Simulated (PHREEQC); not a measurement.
PHREEQC input (ion-association model, phreeqc.dat):

```
SOLUTION 1
  temp 25
  units mol/kgw
  pH 7 charge
  P 0.092
  K 0.092
  B 0.00246
  Na 0.00123
END
```

Output (species under 1e-08 mol/kgw left out):

```
Initial solution 1.

-----------------------------Solution composition------------------------------

	Elements           Molality       Moles

	B                 2.460e-03   2.460e-03
	K                 9.200e-02   9.200e-02
	Na                1.230e-03   1.230e-03
	P                 9.200e-02   9.200e-02

----------------------------Description of solution----------------------------

                                       pH  =   5.033      Charge balance
                                       pe  =   4.000
    Specific Conductance (µS/cm,  25°C)  = 8216
                        Density (g/cm³)  =   1.00569
                               Volume (L)  =   1.00697
                        Activity of water  =   0.997
                 Ionic strength (mol/kgw)  =   9.441e-02
                       Mass of water (kg)  =   1.000e+00
                 Total alkalinity (eq/kg)  =   1.230e-03
                       Temperature (°C)  =  25.00
                  Electrical balance (eq)  =  -4.739e-11
 Percent error, 100*(Cat-|An|)/(Cat+|An|)  =  -0.00
                               Iterations  =  11
                                  Total H  = 1.112026e+02
                                  Total O  = 5.588160e+01

----------------------------Distribution of species----------------------------

                                               Log       Log       Log    mole V
   Species          Molality    Activity  Molality  Activity     Gamma  cm³/mol

   H+              1.121e-05   9.278e-06    -4.950    -5.033    -0.082      0.00
   H2O             5.551e+01   9.968e-01     1.744    -0.001     0.000     18.07
B             2.460e-03
   H3BO3           2.460e-03   2.514e-03    -2.609    -2.600     0.009     39.23
   H2BO3-          1.988e-07   1.559e-07    -6.702    -6.807    -0.105     (0)
K             9.200e-02
   K+              9.192e-02   7.063e-02    -1.037    -1.151    -0.114      9.23
   KHPO4-          8.347e-05   6.608e-05    -4.078    -4.180    -0.101     38.48
Na            1.230e-03
   Na+             1.229e-03   9.688e-04    -2.910    -3.014    -0.103     -1.10
   NaHPO4-         1.145e-06   9.064e-07    -5.941    -6.043    -0.101     40.30
P             9.200e-02
   H2PO4-          9.057e-02   7.170e-02    -1.043    -1.144    -0.101     33.57
   HPO4-2          1.252e-03   4.798e-04    -2.902    -3.319    -0.417      7.75
   H3PO4           9.584e-05   9.795e-05    -4.018    -4.009     0.009     47.41
   KHPO4-          8.347e-05   6.608e-05    -4.078    -4.180    -0.101     38.48
   NaHPO4-         1.145e-06   9.064e-07    -5.941    -6.043    -0.101     40.30

------------------------------Saturation indices-------------------------------

  Phase               SI** log IAP   log K(298 K,   1 atm)

  H2(g)           -18.11    -21.22   -3.10  H2
  H2O(g)           -1.50     -0.00    1.50  H2O
  O2(g)           -47.06    -49.95   -2.89  O2

**For a gas, SI = log10(fugacity). Fugacity = pressure * phi / 1 atm.
  For ideal gases, phi = 1.
```

No solid was allowed to form. Rows of some solids may be left out of the saturation table. The pe isn't typed and stays at its default of 4, so the indices of metals, sulfur and redox gases mean little.
